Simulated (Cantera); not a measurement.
Cantera with NASA thermochemical tables; ideal gases at 1 bar, condensed phases pure. Values are per mole of reaction as written; species without (g) are pure solids or liquids, kept so even where they would boil at 1 bar.

Cr2O3 → Cr + CrO3(g)

```json
[
 {"T (K)": "1798", "ΔH° (kJ)": "818.3", "ΔS° (J/K)": "175.4", "ΔG° (kJ)": "502.9", "log10 K": "-14.61"},
 {"T (K)": "1823", "ΔH° (kJ)": "818.1", "ΔS° (J/K)": "175.3", "ΔG° (kJ)": "498.5", "log10 K": "-14.28"},
 {"T (K)": "1848", "ΔH° (kJ)": "(withheld)", "ΔS° (J/K)": "(withheld)", "ΔG° (kJ)": "(withheld)", "log10 K": "(withheld)"},
 {"T (K)": "1873", "ΔH° (kJ)": "(withheld)", "ΔS° (J/K)": "(withheld)", "ΔG° (kJ)": "(withheld)", "log10 K": "(withheld)"},
 {"T (K)": "1898", "ΔH° (kJ)": "(withheld)", "ΔS° (J/K)": "(withheld)", "ΔG° (kJ)": "(withheld)", "log10 K": "(withheld)"}
]
```

Question: Complete the blanks.

Answer: 
- 1848, ΔH° (kJ): 818.0
- 1848, ΔS° (J/K): 175.2
- 1848, ΔG° (kJ): 494.1
- 1848, log10 K: -13.97
- 1873, ΔH° (kJ): 817.9
- 1873, ΔS° (J/K): 175.2
- 1873, ΔG° (kJ): 489.8
- 1873, log10 K: -13.66
- 1898, ΔH° (kJ): 817.7
- 1898, ΔS° (J/K): 175.1
- 1898, ΔG° (kJ): 485.4
- 1898, log10 K: -13.36
